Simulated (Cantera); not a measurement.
A perfectly stirred reactor is fed with C2H6 : O2 : N2 = 1 : 3.18 : 12 (molar parts), equivalence ratio 1.1, at 0.890 bar; it is adiabatic with a 425 K inlet, and is followed from long to short residence time, starting on the burning branch (τ in s: 0.053, 0.024, 0.01, 0.0046, 0.0021, 0.00091, 0.0004, 0.00018, 7.9e-05).

Computed with Cantera and GRI-Mech 3.0 (53 species, 325 reactions).

One state of this run: T (K) = 1980; x C2H6 = 8.16e-5; x O2 = 0.0177; x CH2 = 1.39e-5; x H2 = 0.0197; x H2O = 0.142; x NO = 0.000104. x: mole fraction; the columns are a selection and need not sum to one.

Q: Which value of τ (s) does it belong to?
(A) 0.0046
(B) 0.024
(C) 0.0021
(D) 0.00018

A: D, 0.00018
